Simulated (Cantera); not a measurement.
What does this Cantera script print?

```python
import numpy as np
import cantera as ct

gas_names = """
    C CH CH2 CH3 CH2OH CH3O CH4 CH3OH CN CO CO2 COOH C2 C2H CHCO,ketyl C2H2,acetylene C2H2,vinylidene
    CH2CO,ketene C2H3,vinyl CH3CN CH3CO,acetyl C2H4 C2H4O,ethylen CH3CHO,ethanal CH3COOH (HCOOH)2 C2H5
    C2H6 CH3OCH3 C2H5OH CCN CNC C2N2 C2O C3 C3H3,propargyl C3H4,allene C3H4,propyne C3H4,cyclo-
    C3H5,allyl C3H6,propylene C3H6,cyclo- C3H6O C3H7,n-propyl C3H7,i-propyl C3H8 C3H8O,1propanol
    C3H8O,2propanol C3O2 C4 C4H2 C4H4,1,3-cyclo- C4H6,butadiene C4H6,2-butyne C4H6,cyclo- C4H8,1-butene
    C4H8,cis2-buten C4H8,tr2-butene C4H8,isobutene C4H8,cyclo- (CH3COOH)2 C4H9,n-butyl C4H9,i-butyl
    C4H9,s-butyl C4H9,t-butyl C4H10,isobutane C4H10,n-butane C4N2 C5 C5H6,1,3cyclo- C5H8,cyclo-
    C5H10,1-pentene C5H10,cyclo- C5H11,pentyl C5H11,t-pentyl C5H12,n-pentane C5H12,i-pentane
    CH3C(CH3)2CH3 C6H2 C6H5,phenyl C6H5O,phenoxy C6H6 C6H5OH,phenol C6H10,cyclo- C6H12,1-hexene
    C6H12,cyclo- C6H13,n-hexyl C7H7,benzyl C7H8 C7H8O,cresol C7H14,1-heptene C7H15,n-heptyl
    C7H16,n-heptane C8H8,styrene C8H10,ethylbenz C8H16,1-octene C8H17,n-octyl C8H18,isooctane
    C8H18,n-octane C9H19,n-nonyl C10H8,naphthale C10H21,n-decyl C12H9,o-bipheny C12H10,bipheny H HCN HCO
    HCCN HNC HNCO HNO HNO2 HNO3 HO2 H2 HCHO,formaldehy HCOOH H2O H2O2 N NCO NH NH2 NH3 NH2OH NO NO2 NO3
    N2 N2H2 N2H4 N2O O OH O2 O3 Ti TiO TiO2
""".split()
cond_names = """
    C(gr) C6H6(L) C7H8(L) C8H18(L),n-octa H2O(s) H2O(L) Ti(a) Ti(b) Ti(L) TiC(s) TiC(L) TiN(s) TiN(L)
    TiO(a) TiO(b) TiO(L) TiO2(ru) TiO2(L) Ti2O3(a) Ti2O3(b) Ti2O3(L) Ti3O5(a) Ti3O5(b) Ti3O5(L) Ti4O7(s)
    Ti4O7(L)
""".split()


def load(file, names, dense=False):
    # The tables refer to 1 bar. Condensed volumes are neglected.
    table = {s.name: s for s in ct.Species.list_from_file(file)}
    out = []
    for n in names:
        d = dict(table[n].input_data)
        d["thermo"] = dict(d["thermo"], **{"reference-pressure": 1e5})
        if dense:
            d["equation-of-state"] = {"model": "constant-volume", "density": "1e6 g/cm^3"}
        out.append(ct.Species.from_dict(d))
    return out


gas = ct.Solution(thermo="ideal-gas", species=load("nasa_gas.yaml", gas_names))
cond = {s.name: ct.Solution(thermo="fixed-stoichiometry", species=[s], name=s.name)
        for s in load("nasa_condensed.yaml", cond_names, dense=True)}
atoms = {
    'Ti(OiPr)4': {'Ti': 1, 'C': 12, 'H': 28, 'O': 4},
    'NH3': {'N': 1, 'H': 3},
}
top_T = {'C(gr)': 4500}  # K; cautious upper limits of use, not melting points


def equilibrate(T, P, feed):
    n = {}
    for name, mol in feed.items():
        for a, k in atoms[name].items():
            n[a] = n.get(a, 0.0) + k * mol
    gas.TPX = T, P, n
    mass = sum(n.values()) * gas.mean_molecular_weight
    gas.equilibrate("TP")
    valid = [c for c in cond.values() if c.min_temp <= T <= top_T.get(c.name, c.max_temp)]
    mix = ct.Mixture([(gas, mass / gas.mean_molecular_weight)] + [(c, 0.0) for c in valid])
    mix.T, mix.P = T, P
    mix.equilibrate("TP", solver="vcs", rtol=1e-11, max_steps=5000)
    return mix


results = []
P = 2000  # Pa
for T in [1000, 1100, 1200, 1300, 1400, 1500, 1600, 1700, 1800, 1900, 2000, 2100, 2200]:
    for m in [4.7, 6.4, 8.1, 9.8, 11, 13, 15, 17, 18, 20, 22]:
        feed = {'Ti(OiPr)4': 1, 'NH3': m}  # mol
        mix = equilibrate(T, P, feed)
        results.append((T, P, feed, dict(zip(mix.species_names, mix.species_moles))))

for T, P, feed, n in results:
    print(f"{T:7g} {feed['NH3']:10.4g}  " + (" + ".join(c for c in cond_names if n.get(c, 0) > 1e-12) or "gas only"))
```

Output:

```
   1000        4.7  C(gr) + TiO2(ru)
   1000        6.4  C(gr) + TiO2(ru)
   1000        8.1  C(gr) + TiO2(ru)
   1000        9.8  C(gr) + TiO2(ru)
   1000         11  C(gr) + TiO2(ru)
   1000         13  C(gr) + TiO2(ru)
   1000         15  C(gr) + TiO2(ru)
   1000         17  C(gr) + TiO2(ru)
   1000         18  C(gr) + TiO2(ru)
   1000         20  C(gr) + TiO2(ru)
   1000         22  C(gr) + TiO2(ru)
   1100        4.7  C(gr) + Ti4O7(s)
   1100        6.4  C(gr) + Ti4O7(s)
   1100        8.1  C(gr) + Ti4O7(s)
   1100        9.8  C(gr) + Ti4O7(s)
   1100         11  C(gr) + TiN(s) + Ti4O7(s)
   1100         13  C(gr) + TiN(s) + Ti4O7(s)
   1100         15  C(gr) + TiN(s) + Ti4O7(s)
   1100         17  C(gr) + TiN(s) + Ti4O7(s)
   1100         18  C(gr) + TiN(s) + Ti4O7(s)
   1100         20  C(gr) + TiN(s) + Ti4O7(s)
   1100         22  C(gr) + TiN(s)
   1200        4.7  C(gr) + TiN(s)
   1200        6.4  C(gr) + TiN(s)
   1200        8.1  C(gr) + TiN(s)
   1200        9.8  C(gr) + TiN(s)
   1200         11  C(gr) + TiN(s)
   1200         13  C(gr) + TiN(s)
   1200         15  C(gr) + TiN(s)
   1200         17  C(gr) + TiN(s)
   1200         18  C(gr) + TiN(s)
   1200         20  C(gr) + TiN(s)
   1200         22  C(gr) + TiN(s)
   1300        4.7  C(gr) + TiN(s)
   1300        6.4  C(gr) + TiN(s)
   1300        8.1  C(gr) + TiN(s)
   1300        9.8  C(gr) + TiN(s)
   1300         11  C(gr) + TiN(s)
   1300         13  C(gr) + TiN(s)
   1300         15  C(gr) + TiN(s)
   1300         17  C(gr) + TiN(s)
   1300         18  C(gr) + TiN(s)
   1300         20  C(gr) + TiN(s)
   1300         22  C(gr) + TiN(s)
   1400        4.7  C(gr) + TiC(s) + TiN(s)
   1400        6.4  C(gr) + TiN(s)
   1400        8.1  C(gr) + TiN(s)
   1400        9.8  C(gr) + TiN(s)
   1400         11  C(gr) + TiN(s)
   1400         13  C(gr) + TiN(s)
   1400         15  C(gr) + TiN(s)
   1400         17  C(gr) + TiN(s)
   1400         18  C(gr) + TiN(s)
   1400         20  C(gr) + TiN(s)
   1400         22  C(gr) + TiN(s)
   1500        4.7  C(gr) + TiC(s)
   1500        6.4  C(gr) + TiC(s)
   1500        8.1  C(gr) + TiC(s)
   1500        9.8  C(gr) + TiC(s)
   1500         11  C(gr) + TiC(s)
   1500         13  C(gr) + TiC(s)
   1500         15  C(gr) + TiC(s)
   1500         17  C(gr) + TiC(s)
   1500         18  C(gr) + TiC(s)
   1500         20  C(gr) + TiC(s)
   1500         22  C(gr) + TiC(s)
   1600        4.7  C(gr) + TiC(s)
   1600        6.4  C(gr) + TiC(s)
   1600        8.1  C(gr) + TiC(s)
   1600        9.8  C(gr) + TiC(s)
   1600         11  C(gr) + TiC(s)
   1600         13  C(gr) + TiC(s)
   1600         15  C(gr) + TiC(s)
   1600         17  C(gr) + TiC(s)
   1600         18  C(gr) + TiC(s)
   1600         20  C(gr) + TiC(s)
   1600         22  C(gr) + TiC(s)
   1700        4.7  C(gr) + TiC(s)
   1700        6.4  C(gr) + TiC(s)
   1700        8.1  C(gr) + TiC(s)
   1700        9.8  C(gr) + TiC(s)
   1700         11  C(gr) + TiC(s)
   1700         13  C(gr) + TiC(s)
   1700         15  C(gr) + TiC(s)
   1700         17  C(gr) + TiC(s)
   1700         18  C(gr) + TiC(s)
   1700         20  C(gr) + TiC(s)
   1700         22  C(gr) + TiC(s)
   1800        4.7  C(gr) + TiC(s)
   1800        6.4  C(gr) + TiC(s)
   1800        8.1  C(gr) + TiC(s)
   1800        9.8  C(gr) + TiC(s)
   1800         11  C(gr) + TiC(s)
   1800         13  C(gr) + TiC(s)
   1800         15  C(gr) + TiC(s)
   1800         17  C(gr) + TiC(s)
   1800         18  C(gr) + TiC(s)
   1800         20  C(gr) + TiC(s)
   1800         22  C(gr) + TiC(s)
   1900        4.7  C(gr) + TiC(s)
   1900        6.4  C(gr) + TiC(s)
   1900        8.1  C(gr) + TiC(s)
   1900        9.8  C(gr) + TiC(s)
   1900         11  C(gr) + TiC(s)
   1900         13  C(gr) + TiC(s)
   1900         15  C(gr) + TiC(s)
   1900         17  C(gr) + TiC(s)
   1900         18  C(gr) + TiC(s)
   1900         20  C(gr) + TiC(s)
   1900         22  C(gr) + TiC(s)
   2000        4.7  C(gr) + TiC(s)
   2000        6.4  C(gr) + TiC(s)
   2000        8.1  C(gr) + TiC(s)
   2000        9.8  C(gr) + TiC(s)
   2000         11  C(gr) + TiC(s)
   2000         13  C(gr) + TiC(s)
   2000         15  C(gr) + TiC(s)
   2000         17  C(gr) + TiC(s)
   2000         18  C(gr) + TiC(s)
   2000         20  C(gr) + TiC(s)
   2000         22  C(gr) + TiC(s)
   2100        4.7  C(gr) + TiC(s)
   2100        6.4  C(gr) + TiC(s)
   2100        8.1  C(gr) + TiC(s)
   2100        9.8  C(gr) + TiC(s)
   2100         11  C(gr) + TiC(s)
   2100         13  C(gr) + TiC(s)
   2100         15  C(gr) + TiC(s)
   2100         17  C(gr) + TiC(s)
   2100         18  C(gr) + TiC(s)
   2100         20  C(gr) + TiC(s)
   2100         22  C(gr) + TiC(s)
   2200        4.7  C(gr) + TiC(s)
   2200        6.4  C(gr) + TiC(s)
   2200        8.1  C(gr) + TiC(s)
   2200        9.8  C(gr) + TiC(s)
   2200         11  C(gr) + TiC(s)
   2200         13  C(gr) + TiC(s)
   2200         15  C(gr) + TiC(s)
   2200         17  C(gr) + TiC(s)
   2200         18  C(gr) + TiC(s)
   2200         20  C(gr) + TiC(s)
   2200         22  C(gr) + TiC(s)
```

These are equilibrium values from Cantera (NASA tables, ideal gas, pure condensed phases), not measurements of a reactor. The feed counts by its element totals alone. Mutual solubility and eutectic melting of coexisting phases are not modelled. TiN, TiC: taken at fixed stoichiometry. Condensed phases not in the tables: Magnéli phases beyond Ti4O7, solid solutions among these carbides, nitrides and lower oxides.
